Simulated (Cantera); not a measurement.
Mixture: C₂H₄ : O₂ : N₂ = 1 : 5.88 : 25.3 (molar parts), equivalence ratio 0.51, at 1650 Torr, adiabatic and at constant volume. Ignition delay is the time to a rise of 400 K.

Model: GRI-Mech 3.0 (53 species, 325 reactions), integrated in Cantera. GRI-Mech 3.0 was tuned for natural gas; its chemistry of ethylene as a main component is partial and can be far from experiment.

Task: What does this change do: pressure from 1650 Torr to 3750 Torr?

Result: 
| quantity | before | after |
|---|---|---|
| delay at 1198 K | 0.463 ms | 0.767 ms |
| delay at 1398 K | 36.0 µs | 21.7 µs |
| delay at 1598 K | 14.2 µs | 6.94 µs |
| delay at 1798 K | 7.56 µs | 3.51 µs |
| apparent activation energy between 1698 and 1898 K | 74 kJ/mol | 78 kJ/mol |
